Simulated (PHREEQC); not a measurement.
Nickel, zinc or cadmium bath (model solution)

Solution (20 °C): 3.7 mmol/kgw CdCl2 and 3.4 mmol/kgw MnSO4. Closed to the air; pH follows from the charge balance.

Computed with PHREEQC (ion-association model, wateq4f.dat).

Q: Give the saturation index SI = log(IAP/K) of Cd(OH)2 (Cd(OH)2), CdOHCl (CdOHCl), Pyrochroite (Mn(OH)2), before anything precipitates. Which could form?

A: Cd(OH)2 -4.02; CdOHCl -2.48; Pyrochroite -5.45. All of them are undersaturated. (pH 6.25.)

A positive SI says that a solid can form, not how fast.
